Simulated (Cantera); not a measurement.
Mixture: C₂H₄ : O₂ : N₂ = 1 : 3.61 : 13.6 (molar parts), at 1.00 bar, adiabatic and at constant volume. Ignition delay is the time to a rise of 400 K.

Detailed kinetics in Cantera: GRI-Mech 3.0 (53 species, 325 reactions). GRI-Mech 3.0 was tuned for natural gas; its chemistry of ethylene as a main component is partial and can be far from experiment. Where the delays flatten at high temperature, the 400 K rule measures the pace of heat release, not the induction time.

Question: What does this change do: O2 3.61 to 1.6 parts?

Answer: 
| quantity | before | after |
|---|---|---|
| delay at 1300 K | 0.104 ms | 0.140 ms |
| delay at 1450 K | 40.4 µs | 52.6 µs |
| delay at 1600 K | 21.9 µs | 29.4 µs |
| delay at 1750 K | 13.7 µs | 19.0 µs |
| apparent activation energy between 1675 and 1825 K | 72 kJ/mol | 66 kJ/mol |

Question: What does this change do: C2H4 1 to 0.36 parts?

Answer: 
| quantity | before | after |
|---|---|---|
| delay at 1300 K | 0.104 ms | 0.142 ms |
| delay at 1450 K | 40.4 µs | 63.9 µs |
| delay at 1600 K | 21.9 µs | 36.6 µs |
| delay at 1750 K | 13.7 µs | 24.1 µs |

Question: What does this change do: constant pressure in place of constant volume?

Answer: 
| quantity | before | after |
|---|---|---|
| delay at 1300 K | 0.104 ms | 0.109 ms |
| delay at 1450 K | 40.4 µs | 43.0 µs |
| delay at 1600 K | 21.9 µs | 23.6 µs |
| delay at 1750 K | 13.7 µs | 14.8 µs |
| apparent activation energy between 1675 and 1825 K | 72 kJ/mol | 71 kJ/mol |
